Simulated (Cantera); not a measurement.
**Reactions in the system H-N-O-V**

Cantera with NASA thermochemical tables; ideal gases at 1 bar, condensed phases pure. Values are per mole of reaction as written; species without (g) are pure solids or liquids, kept so even where they would boil at 1 bar. VO: taken at fixed stoichiometry.

2 VO + 2 OH(g) = H2(g) + 2 VO2(g)

```csv
T (K),ΔH° (kJ),ΔS° (J/K),ΔG° (kJ),log10 K
675,307.1,188.5,179.9,-13.92
775,303.7,183.8,161.3,-10.87
875,300.1,179.4,143.1,-8.54
975,296.3,175.3,125.4,-6.72
1075,292.1,171.2,108.1,-5.25
1175,287.7,167.2,91.2,-4.05
1275,282.9,163.3,74.6,-3.06
1375,277.8,159.5,58.5,-2.22
1475,272.4,155.7,42.7,-1.51
```

4 VO2(g) + 2 NH3(g) = 2 NO(g) + 3 H2(g) + 2 V2O3

| T (K) | ΔH° (kJ) | ΔS° (J/K) | ΔG° (kJ) | log10 K |
|---|---|---|---|---|
| 675 | -1191.1 | -346.2 | -957.4 | 74.09 |
| 775 | -1181.0 | -332.2 | -923.5 | 62.24 |
| 875 | -1171.1 | -320.2 | -890.9 | 53.18 |
| 975 | -1161.2 | -309.5 | -859.4 | 46.04 |
| 1075 | -1151.2 | -299.8 | -829.0 | 40.28 |
| 1175 | -1141.0 | -290.7 | -799.5 | 35.54 |
| 1275 | -1130.6 | -282.2 | -770.8 | 31.58 |
| 1375 | -1119.8 | -274.0 | -743.0 | 28.23 |
| 1475 | -1108.6 | -266.2 | -716.0 | 25.36 |
